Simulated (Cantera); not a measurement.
Input: 1 mol SiH2Cl2, 0.21 mol C3H8, 440 mol H2, 0.0088 mol C2H4.

Equilibrium computed with Cantera from the NASA thermochemical tables; the gas is ideal and each condensed phase is pure. Candidate condensed phases: C, C6H6, C7H8, C8H18, Si, SiC; 109 gas species. Mutual solubility and eutectic melting of coexisting phases are not modelled. The tables' values for SiCl3 are old estimates. Kinetics and transport are ignored.

**Question.** What condenses at these points (T in K, P in Pa): (2148, 42000); (2498, 240); (2548, 100000); (2198, 560); (2248, 42000); (2148, 100000)?

**Answer.** 
```csv
T (K),P in Pa,condensed phases,Si condensed (%)
2148,42000,SiC,61.1
2498,240,gas only,0.0
2548,100000,gas only,0.0
2198,560,gas only,0.0
2248,42000,SiC,44.3
2148,100000,Si + SiC,71.4
```
